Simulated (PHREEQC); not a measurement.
0.15 g of hydrous ferric oxide (600 m²/g; 0.2 weak and 0.005 strong sites per Fe, Dzombak-Morel constants, diffuse double layer) in 1 kg of water with 0.01 mol/kgw of an inert sodium salt and 0.79 mmol/kgw ZnSO4 and 0.018 mmol/kgw BaCl2, at 25 °C; the pH is set by adding NaOH or the inert anion's acid. O2 is buffered at 0.21 atm. CO2 from the air is kept out. Nothing may precipitate in this run.

Base run: PHREEQC, ion-association model, wateq4f.dat. Each further column changes one thing. The table gives Zn sorbed (%).

| pH | base | no electrostatic term (-no_edl) | background salt from 0.01 to 0.001 mol/kgw | oxide from 0.15 to 0.75 g/kgw | 0.00046 mol/kgw PbCl2 added |
|---|---|---|---|---|---|
| 4 | 0.0 | 0.0 | 0.0 | 0.1 | 0.0 |
| 4.5 | 0.2 | 0.2 | 0.2 | 1.0 | 0.0 |
| 5 | 0.8 | 0.9 | 0.8 | 3.9 | 0.0 |
| 6 | 4.8 | 8.7 | 5.3 | 21.1 | 0.4 |
| 6.5 | 14.0 | 27.1 | 14.8 | 51.8 | 0.6 |
| 7 | 21.7 | 39.8 | 22.1 | 77.0 | 0.6 |
| 7.5 | 25.1 | … | 25.1 | 90.0 | 0.8 |
| 8.5 | 25.0 | … | 24.5 | … | 2.3 |
| 9 | 23.3 | … | 22.7 | 98.1 | 1.9 |
| 9.5 | 22.3 | … | 21.9 | 97.7 | 1.0 |
| 10 | 21.7 | 33.6 | 21.6 | 97.0 | 0.5 |
| 11 | 20.3 | 2.6 | 20.6 | 92.3 | 0.4 |
| 11.5 | 17.9 | 0.8 | 18.5 | … | 0.7 |
| 12 | 14.0 | 0.1 | 14.9 | 69.5 | 1.2 |

### Question
Complete the blanks.

### Answer

- 7.5, no electrostatic term (-no_edl): 42.9
- 8.5, no electrostatic term (-no_edl): 43.6
- 8.5, oxide from 0.15 to 0.75 g/kgw: 97.8
- 9, no electrostatic term (-no_edl): 43.4
- 9.5, no electrostatic term (-no_edl): 42.0
- 11.5, oxide from 0.15 to 0.75 g/kgw: 85.8

In at least one series the solution becomes supersaturated in solids that the run did not let form, among them Barite, Zn(OH)2-a, Zn4(OH)6SO4, Zn5(OH)8Cl2.
